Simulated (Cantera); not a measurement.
Cantera with NASA thermochemical tables; ideal gases at 1 bar, condensed phases pure. Values are per mole of reaction as written; species without (g) are pure solids or liquids, kept so even where they would boil at 1 bar. VO: taken at fixed stoichiometry.

### Question
Between 725 and 2325 K, where is each reaction favourable under standard conditions?
- 2 VO + H2(g) ⇌ 2 V + 2 OH(g)
- H2O2(g) + 4 VO2(g) ⇌ 2 H(g) + 2 V2O5

### Answer
- 2 VO + H2(g) ⇌ 2 V + 2 OH(g): ΔG° is 789 kJ at 725 K and 513 kJ at 2325 K; it stays positive (K < 1). ΔH° is 828 kJ and ΔS° 136 J/K at 2325 K.
- H2O2(g) + 4 VO2(g) ⇌ 2 H(g) + 2 V2O5: ΔG° is -1037 kJ at 725 K and -233 kJ at 2325 K; it stays negative (K > 1). ΔH° is -1223 kJ and ΔS° -426 J/K at 2325 K.
